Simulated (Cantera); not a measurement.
Cantera with NASA thermochemical tables; ideal gases at 1 bar, condensed phases pure. Values are per mole of reaction as written; species without (g) are pure solids or liquids, kept so even where they would boil at 1 bar. TiO: taken at fixed stoichiometry.

2 Ti₂O₃ = 4 TiO + O₂(g)

| T (K) | ΔH° (kJ) | ΔS° (J/K) | ΔG° (kJ) | log10 K |
|---|---|---|---|---|
| 300 | (withheld) | (withheld) | (withheld) | (withheld) |
| 873 | 850.6 | 152.8 | 717.2 | -42.91 |
| 973 | 848.1 | 150.1 | 702.1 | -37.69 |
| 1073 | 846.1 | 148.1 | 687.2 | -33.45 |
| 1173 | 844.6 | 146.8 | 672.4 | -29.94 |
| 1273 | (withheld) | (withheld) | (withheld) | (withheld) |
| 1373 | (withheld) | (withheld) | (withheld) | (withheld) |
| 1473 | 860.6 | 159.4 | 625.8 | -22.19 |
| 1573 | (withheld) | (withheld) | (withheld) | (withheld) |
| 1673 | 863.1 | 160.9 | 593.8 | -18.54 |

Question: Fill in the missing entries.

Answer: 
- 300, ΔH° (kJ): 871.0
- 300, ΔS° (J/K): 189.2
- 300, ΔG° (kJ): 814.2
- 300, log10 K: -141.76
- 1273, ΔH° (kJ): 860.5
- 1273, ΔS° (J/K): 159.3
- 1273, ΔG° (kJ): 657.7
- 1273, log10 K: -26.99
- 1373, ΔH° (kJ): 860.2
- 1373, ΔS° (J/K): 159.1
- 1373, ΔG° (kJ): 641.8
- 1373, log10 K: -24.42
- 1573, ΔH° (kJ): 861.5
- 1573, ΔS° (J/K): 160.0
- 1573, ΔG° (kJ): 609.9
- 1573, log10 K: -20.25
